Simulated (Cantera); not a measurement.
# Stirred combustor or abatement burner

A perfectly stirred reactor is fed with 5.61 % C₂H₆, 19.8 % O₂, 74.6 % N₂, at 225 Torr; it is adiabatic with a 550 K inlet, and is followed from long to short residence time, starting on the burning branch (τ in s: 0.022, 0.0099, 0.0046, 0.0021, 0.00096, 0.00044, 0.0002, 9.3e-05, 4.3e-05, 2e-05, 8.9e-06).

Model: GRI-Mech 3.0 (53 species, 325 reactions), integrated in Cantera.

```tsv
τ (s)	T (K)	x C₂H₆	x O₂	x CO	x H	x O
0.022	2193	1.47e-6	0.0186	0.0288	0.00469	0.00303
0.0099	2137	3.12e-6	0.0208	0.0318	0.00653	0.00398
0.0046	2082	6.41e-6	0.0229	0.0344	0.00858	0.00493
0.0021	2029	1.35e-5	0.0249	0.0369	0.0106	0.00579
0.00096	1983	2.96e-5	0.0272	0.0396	0.0122	0.00632
0.00044	1940	6.89e-5	0.0304	0.0438	0.0126	0.00625
0.00020	1882	0.000196	0.0374	0.0526	0.0109	0.00494
9.3e-5	550	0.0561	0.198	<1e-12	<1e-12	<1e-12
4.3e-5	550	0.0561	0.198	<1e-12	<1e-12	<1e-12
2.0e-5	550	0.0561	0.198	<1e-12	<1e-12	<1e-12
8.9e-6	550	0.0561	0.198	<1e-12	<1e-12	<1e-12
```
x: mole fraction; the columns are a selection and need not sum to one.
